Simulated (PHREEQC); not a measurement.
PHREEQC input (ion-association model, phreeqc.dat):

```
SOLUTION 1
  temp 20
  units mmol/kgw
  pH 7 charge
  S(6) 0.24
  Ca 0.24
  F 3.3
  Na 3.3
END
```

Output (species under 1e-10 mol/kgw left out):

```
Initial solution 1.

-----------------------------Solution composition------------------------------

	Elements           Molality       Moles

	Ca                2.400e-04   2.400e-04
	F                 3.300e-03   3.300e-03
	Na                3.300e-03   3.300e-03
	S(6)              2.400e-04   2.400e-04

----------------------------Description of solution----------------------------

                                       pH  =   7.430      Charge balance
                                       pe  =   4.000
    Specific Conductance (µS/cm,  20°C)  = 345
                        Density (g/cm³)  =   0.99838
                               Volume (L)  =   1.00179
                        Activity of water  =   1.000
                 Ionic strength (mol/kgw)  =   4.227e-03
                       Mass of water (kg)  =   1.000e+00
                 Total alkalinity (eq/kg)  =  -7.223e-19
                       Temperature (°C)  =  20.00
                  Electrical balance (eq)  =  -4.633e-16
 Percent error, 100*(Cat-|An|)/(Cat+|An|)  =  -0.00
                               Iterations  =   4
                                  Total H  = 1.110124e+02
                                  Total O  = 5.550718e+01

----------------------------Distribution of species----------------------------

                                               Log       Log       Log    mole V
   Species          Molality    Activity  Molality  Activity     Gamma  cm³/mol

   OH-             1.976e-07   1.842e-07    -6.704    -6.735    -0.031     -4.30
   H+              3.960e-08   3.716e-08    -7.402    -7.430    -0.028      0.00
   H2O             5.551e+01   9.999e-01     1.744    -0.000     0.000     18.05
Ca            2.400e-04
   Ca+2            2.346e-04   1.787e-04    -3.630    -3.748    -0.118    -18.10
   CaSO4           5.386e-06   5.391e-06    -5.269    -5.268     0.000      7.30
   CaOH+           8.556e-10   7.980e-10    -9.068    -9.098    -0.030     (0)
F             3.300e-03
   F-              3.294e-03   3.070e-03    -2.482    -2.513    -0.031     -1.36
   NaF             5.423e-06   5.429e-06    -5.266    -5.265     0.000      7.06
   HF              1.564e-07   1.565e-07    -6.806    -6.805     0.000     12.26
   HF2-            1.896e-09   1.768e-09    -8.722    -8.752    -0.030     21.84
Na            3.300e-03
   Na+             3.292e-03   3.073e-03    -2.483    -2.512    -0.030     -1.71
   NaF             5.423e-06   5.429e-06    -5.266    -5.265     0.000      7.06
   NaSO4-          2.812e-06   2.628e-06    -5.551    -5.580    -0.029     14.15
S(6)          2.400e-04
   SO4-2           2.318e-04   1.762e-04    -3.635    -3.754    -0.119     13.92
   CaSO4           5.386e-06   5.391e-06    -5.269    -5.268     0.000      7.30
   NaSO4-          2.812e-06   2.628e-06    -5.551    -5.580    -0.029     14.15
   HSO4-           6.135e-10   5.722e-10    -9.212    -9.242    -0.030     39.94

------------------------------Saturation indices-------------------------------

  Phase               SI** log IAP   log K(293 K,   1 atm)

  Fluorite          1.89     -8.77  -10.66  CaF2
  Gypsum           -2.92     -7.50   -4.58  CaSO4:2H2O
  H2(g)           -22.90    -25.99   -3.09  H2
  H2O(g)           -1.63     -0.00    1.63  H2O
  O2(g)           -39.19    -42.05   -2.85  O2

**For a gas, SI = log10(fugacity). Fugacity = pressure * phi / 1 atm.
  For ideal gases, phi = 1.
```

No solid was allowed to form. Examples of supersaturated solids here: Fluorite. Others may be too. Species that the database lacks are ignored. Rows of some solids may be left out of the saturation table. The pe isn't typed and stays at its default of 4, so the indices of metals, sulfur and redox gases mean little.
